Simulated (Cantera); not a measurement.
## Premixed flame

A freely propagating, adiabatic, planar premixed flame of 3.77 % C2H6, 17.8 % O2, 78.4 % N2, equivalence ratio 0.74, unburnt at 600 K and 33000 Pa; mixture-averaged transport, grid criteria slope 0.08 and curve 0.16, no radiation.

Computed with Cantera and GRI-Mech 3.0 (53 species, 325 reactions). Burning velocities carry a grid error of a few per cent, more on coarse grids.

```json
[
 {"z (mm)": "-3.11", "T (K)": "600", "u (m/s)": "1.05", "x C2H6": "0.0377", "x O2": "0.178", "x HCN": "<1e-8", "x CH2CO": "<1e-8", "x NO": "<1e-8", "x CH3": "<1e-8"},
 {"z (mm)": "-2.07", "T (K)": "602", "u (m/s)": "1.05", "x C2H6": "0.0376", "x O2": "0.178", "x HCN": "<1e-8", "x CH2CO": "1.02e-7", "x NO": "<1e-8", "x CH3": "<1e-8"},
 {"z (mm)": "-1.56", "T (K)": "608", "u (m/s)": "1.06", "x C2H6": "0.0375", "x O2": "0.177", "x HCN": "<1e-8", "x CH2CO": "6.36e-7", "x NO": "<1e-8", "x CH3": "3.43e-8"},
 {"z (mm)": "-1.04", "T (K)": "649", "u (m/s)": "1.14", "x C2H6": "0.0366", "x O2": "0.173", "x HCN": "<1e-8", "x CH2CO": "7.46e-6", "x NO": "2.42e-8", "x CH3": "9.39e-7"},
 {"z (mm)": "-0.519", "T (K)": "909", "u (m/s)": "1.62", "x C2H6": "0.0276", "x O2": "0.150", "x HCN": "1.03e-7", "x CH2CO": "0.000123", "x NO": "3.01e-7", "x CH3": "0.000203"},
 {"z (mm)": "-0.259", "T (K)": "1222", "u (m/s)": "2.21", "x C2H6": "0.0134", "x O2": "0.121", "x HCN": "2.78e-7", "x CH2CO": "0.000394", "x NO": "8.11e-7", "x CH3": "0.00146"},
 {"z (mm)": "0", "T (K)": "1536", "u (m/s)": "2.81", "x C2H6": "0.00126", "x O2": "0.0865", "x HCN": "5.60e-7", "x CH2CO": "0.000527", "x NO": "1.71e-6", "x CH3": "0.00122"},
 {"z (mm)": "0.259", "T (K)": "1651", "u (m/s)": "3.02", "x C2H6": "7.69e-6", "x O2": "0.0668", "x HCN": "4.38e-7", "x CH2CO": "0.000119", "x NO": "2.87e-6", "x CH3": "5.70e-5"},
 {"z (mm)": "0.519", "T (K)": "1683", "u (m/s)": "3.07", "x C2H6": "1.42e-8", "x O2": "0.0592", "x HCN": "1.76e-7", "x CH2CO": "7.85e-6", "x NO": "3.79e-6", "x CH3": "2.24e-6"},
 {"z (mm)": "1.04", "T (K)": "1724", "u (m/s)": "3.13", "x C2H6": "<1e-8", "x O2": "0.0539", "x HCN": "2.04e-8", "x CH2CO": "1.91e-8", "x NO": "5.17e-6", "x CH3": "<1e-8"},
 {"z (mm)": "2.07", "T (K)": "1778", "u (m/s)": "3.21", "x C2H6": "<1e-8", "x O2": "0.0508", "x HCN": "<1e-8", "x CH2CO": "<1e-8", "x NO": "7.40e-6", "x CH3": "<1e-8"},
 {"z (mm)": "4.15", "T (K)": "1843", "u (m/s)": "3.32", "x C2H6": "<1e-8", "x O2": "0.0490", "x HCN": "<1e-8", "x CH2CO": "<1e-8", "x NO": "1.08e-5", "x CH3": "<1e-8"},
 {"z (mm)": "8.30", "T (K)": "1908", "u (m/s)": "3.42", "x C2H6": "<1e-8", "x O2": "0.0474", "x HCN": "<1e-8", "x CH2CO": "<1e-8", "x NO": "1.57e-5", "x CH3": "<1e-8"}
]
```
x: mole fraction of selected species; z is measured from the peak of heat release.

- laminar burning velocity = 105 cm/s
- thermal thickness = 1.04 mm
- peak x(HCN) = 5.85e-7
- peak x(CH2CO) = 0.000567
- peak x(CH3) = 0.00199
- grid points = 141
